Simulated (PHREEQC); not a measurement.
Part of a PHREEQC output (ion-association model, wateq4f.dat) (species under 1e-09 mol/kgw left out):

```
Initial solution 1.

-----------------------------Solution composition------------------------------

	Elements           Molality       Moles

	Fe(2)             6.300e-04   6.300e-04
	K                 1.300e-03   1.300e-03
	Mg                3.500e-05   3.500e-05
	S(6)              1.965e-03   1.965e-03

----------------------------Description of solution----------------------------

                                       pH  =   3.100      Charge balance
                                       pe  =   4.000
                        Activity of water  =   1.000
                 Ionic strength (mol/kgw)  =   4.966e-03
                       Mass of water (kg)  =   1.000e+00
                 Total alkalinity (eq/kg)  =  -1.300e-03
                       Temperature (°C)  =  90.00
                  Electrical balance (eq)  =  -3.990e-17
 Percent error, 100*(Cat-|An|)/(Cat+|An|)  =  -0.00
                               Iterations  =   6
                                  Total H  = 1.110137e+02
                                  Total O  = 5.551408e+01

----------------------------Distribution of species----------------------------

                                               Log       Log       Log    mole V
   Species          Molality    Activity  Molality  Activity     Gamma  cm³/mol

   H+              8.595e-04   7.949e-04    -3.066    -3.100    -0.034      0.00
   H2O             5.551e+01   9.999e-01     1.744    -0.000     0.000     18.66
Fe(2)         6.300e-04
   Fe+2            4.753e-04   3.410e-04    -3.323    -3.467    -0.144     (0)
   FeSO4           1.529e-04   1.531e-04    -3.816    -3.815     0.000     (0)
   FeHSO4+         1.800e-06   1.651e-06    -5.745    -5.782    -0.038     (0)
   FeOH+           7.962e-09   7.315e-09    -8.099    -8.136    -0.037     (0)
K             1.300e-03
   K+              1.278e-03   1.171e-03    -2.893    -2.931    -0.038     (0)
   KSO4-           2.162e-05   1.987e-05    -4.665    -4.702    -0.037     (0)
Mg            3.500e-05
   Mg+2            2.146e-05   1.538e-05    -4.668    -4.813    -0.145     (0)
   MgSO4           1.354e-05   1.356e-05    -4.868    -4.868     0.000     (0)
S(6)          1.965e-03
   SO4-2           1.336e-03   9.516e-04    -2.874    -3.022    -0.147     (0)
   HSO4-           4.388e-04   4.027e-04    -3.358    -3.395    -0.037     (0)
   FeSO4           1.529e-04   1.531e-04    -3.816    -3.815     0.000     (0)
   KSO4-           2.162e-05   1.987e-05    -4.665    -4.702    -0.037     (0)
   MgSO4           1.354e-05   1.356e-05    -4.868    -4.868     0.000     (0)
   FeHSO4+         1.800e-06   1.651e-06    -5.745    -5.782    -0.038     (0)

------------------------------Saturation indices-------------------------------

  Phase               SI** log IAP   log K(363 K,   1 atm)

  Brucite         -11.90      1.39   13.28  Mg(OH)2
  Epsomite         -6.06     -7.83   -1.77  MgSO4:7H2O
  H2(g)           -14.20    -17.58   -3.38  H2
  H2O(g)           -0.13     -0.00    0.13  H2O
  Melanterite      -4.80     -6.49   -1.69  FeSO4:7H2O
  O2(g)           -36.88    -40.00   -3.11  O2

**For a gas, SI = log10(fugacity). Fugacity = pressure * phi / 1 atm.
  For ideal gases, phi = 1.
```

Task: What share of the Mg does its main species hold, and what mean charge does dissolved Mg carry?

Result: Mg+2 holds 61 % of the Mg; over all its species the charge per Mg is 1.23.

No solid was allowed to form. Away from 25 °C the constants follow the database's enthalpies or fits; those with neither stay at their 25 °C values. Rows of some solids may be left out of the saturation table. The pe isn't typed and stays at its default of 4, so the indices of metals, sulfur and redox gases mean little. Solids whose constants lack an enthalpy keep their 25 °C log K in the table.
